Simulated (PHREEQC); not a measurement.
Part of a PHREEQC output (ion-association model, phreeqc.dat) (species under 1e-09 mol/kgw left out):

```
Initial solution 1.

-----------------------------Solution composition------------------------------

	Elements           Molality       Moles

	Cl                2.000e-02   2.000e-02
	F                 5.814e-02   5.814e-02
	N(-3)             3.800e-04   3.800e-04
	P                 1.200e-03   1.200e-03
	Si                1.900e-04   1.900e-04

----------------------------Description of solution----------------------------

                                       pH  =   1.724      Charge balance
                                       pe  =   4.000
    Specific Conductance (µS/cm,  68°C)  = 17594
                        Density (g/cm³)  =   0.97972
                               Volume (L)  =   1.02276
                        Activity of water  =   0.998
                 Ionic strength (mol/kgw)  =   2.208e-02
                       Mass of water (kg)  =   1.000e+00
                 Total alkalinity (eq/kg)  =  -7.896e-02
                       Temperature (°C)  =  68.00
                  Electrical balance (eq)  =  -3.587e-14
 Percent error, 100*(Cat-|An|)/(Cat+|An|)  =  -0.00
                               Iterations  =  12
                                  Total H  = 1.110946e+02
                                  Total O  = 5.551102e+01

----------------------------Distribution of species----------------------------

                                               Log       Log       Log    mole V
   Species          Molality    Activity  Molality  Activity     Gamma  cm³/mol

   H+              2.151e-02   1.886e-02    -1.667    -1.724    -0.057      0.00
   H2O             5.551e+01   9.983e-01     1.744    -0.001     0.000     18.40
Cl            2.000e-02
   Cl-             2.000e-02   1.704e-02    -1.699    -1.768    -0.070     17.99
F             5.814e-02
   HF              5.550e-02   5.579e-02    -1.256    -1.253     0.002     13.71
   F-              1.007e-03   8.562e-04    -2.997    -3.067    -0.070     -1.93
   HF2-            2.451e-04   2.094e-04    -3.611    -3.679    -0.068     22.68
   SiF6-2          1.900e-04   1.034e-04    -3.721    -3.986    -0.264     43.26
N(-3)         3.800e-04
   NH4+            3.800e-04   3.209e-04    -3.420    -3.494    -0.073     18.27
P             1.200e-03
   H3PO4           9.459e-04   9.508e-04    -3.024    -3.022     0.002     48.85
   H2PO4-          2.541e-04   2.187e-04    -3.595    -3.660    -0.065     32.06
   HPO4-2          1.633e-09   8.888e-10    -8.787    -9.051    -0.264      4.63
Si            1.900e-04
   SiF6-2          1.900e-04   1.034e-04    -3.721    -3.986    -0.264     43.26
   H4SiO4          4.303e-08   4.325e-08    -7.366    -7.364     0.002     49.77

------------------------------Saturation indices-------------------------------

  Phase               SI** log IAP   log K(341 K,   1 atm)

  Chalcedony       -4.25     -7.36   -3.12  SiO2
  H2(g)           -11.62    -14.76   -3.14  H2
  H2O(g)           -0.55     -0.00    0.55  H2O
  NH3(g)          -10.90     -9.87    1.03  NH3
  O2(g)           -47.65    -50.73   -3.08  O2
  Quartz           -3.94     -7.36   -3.43  SiO2
  SiO2(a)          -4.96     -7.36   -2.40  SiO2

**For a gas, SI = log10(fugacity). Fugacity = pressure * phi / 1 atm.
  For ideal gases, phi = 1.
```

### Question
What share of the F does its main species hold, and what mean charge does dissolved F carry?

### Answer
HF holds 95 % of the F; over all its species the charge per F is -0.03.

No solid was allowed to form. Species that the database lacks are ignored. Constants without temperature data keep their 25 °C values here. SiF6-2 is the database's only silicon fluoride. Rows of some solids may be left out of the saturation table. The pe isn't typed and stays at its default of 4, so the indices of metals, sulfur and redox gases mean little. Solids whose constants lack an enthalpy keep their 25 °C log K in the table.
